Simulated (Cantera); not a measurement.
Reactions in the system C-Cl-Pb

Source: NASA polynomial tables (part measured, part estimated), evaluated in Cantera. Values are per mole of reaction as written; species without (g) are pure solids or liquids, kept so even where they would boil at 1 bar.

2 PbCl₂(g) + C ⇌ CCl₄(g) + 2 Pb(g)

| T (K) | ΔH° (kJ) | ΔS° (J/K) | ΔG° (kJ) | log10 K |
|---|---|---|---|---|
| 550 | 644.8 | 25.7 | 630.7 | -59.90 |
| 625 | 645.6 | 27.0 | 628.7 | -52.54 |
| 700 | 646.3 | 28.1 | 626.7 | -46.76 |
| 775 | 647.0 | 29.1 | 624.5 | -42.09 |
| 850 | 647.7 | 29.9 | 622.3 | -38.24 |
| 925 | 648.4 | 30.7 | 620.0 | -35.01 |
| 1000 | 649.1 | 31.4 | 617.7 | -32.26 |
| 1075 | 649.7 | 32.0 | 615.3 | -29.90 |
| 1150 | 650.4 | 32.6 | 612.9 | -27.84 |

C + 2 PbCl₂ ⇌ 2 Pb(g) + CCl₄(g)

```
T (K)  ΔH° (kJ)  ΔS° (J/K)  ΔG° (kJ)  log10 K       condensed phases
-----  --------  ---------  --------  -------  ---------------------
550      1003.3      358.7     806.0   -76.55  C(graphite), PbCl₂(s)
625       999.8      352.8     779.3   -65.13  C(graphite), PbCl₂(s)
700       996.0      347.1     753.1   -56.19  C(graphite), PbCl₂(s)
775       948.1      284.9     727.3   -49.02  C(graphite), PbCl₂(l)
850       940.8      275.9     706.3   -43.40  C(graphite), PbCl₂(l)
925       933.4      267.5     685.9   -38.73  C(graphite), PbCl₂(l)
1000      926.0      259.9     666.1   -34.79  C(graphite), PbCl₂(l)
1075      918.6      252.8     646.9   -31.43  C(graphite), PbCl₂(l)
1150      911.2      246.1     628.2   -28.53  C(graphite), PbCl₂(l)
```
